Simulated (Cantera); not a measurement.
An adiabatic, constant-volume homogeneous reactor starts with 7.75 % C2H4, 19.4 % O2, 72.9 % N2, at 1300 K and 100000 Pa.

Detailed kinetics in Cantera: GRI-Mech 3.0 (53 species, 325 reactions). GRI-Mech 3.0 was tuned for natural gas; its chemistry of ethylene as a main component is partial and can be far from experiment.

Task: Predict: time of steepest temperature rise; temperature at 8.00 s; equilibrium temperature; x(O2) at 8.00 s; x(NO2) at 8.00 s.

Result: 
- time of steepest temperature rise = 0.103 ms
- temperature at 8.00 s = 2997 K
- equilibrium temperature = 2997 K
- x(O2) at 8.00 s = 0.0126 (gas-phase equilibrium 0.0126)
- x(NO2) at 8.00 s = 2.41e-6 (gas-phase equilibrium 2.41e-6)
